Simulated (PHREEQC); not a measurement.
Dissolve 0.033 mol HF, 0.00095 mol (CH3)4NF, 8e-05 mol (NH4)2SiF6 and 9.8e-05 mol H3PO4 per kg of water at 25 °C. Closed to the air; pH follows from the charge balance.

Computed with PHREEQC (ion-association model, phreeqc.dat).

This is a speciation only: nothing precipitates in the calculation.

Order these F species by the share of F that they hold, largest first: SiF6-2, HF2-, F-, HF.

HF (81 %), F- (14 %), HF2- (3.0 %), SiF6-2 (1.4 %)

The pH is 2.38 and the ionic strength 0.00568 mol/kgw. Complexes and solids missing from the database can't appear. (CH3)4N+ isn't in the database: it is added as a free cation with an ion size of 4 Å. SiF6-2 is the database's only silicon fluoride.
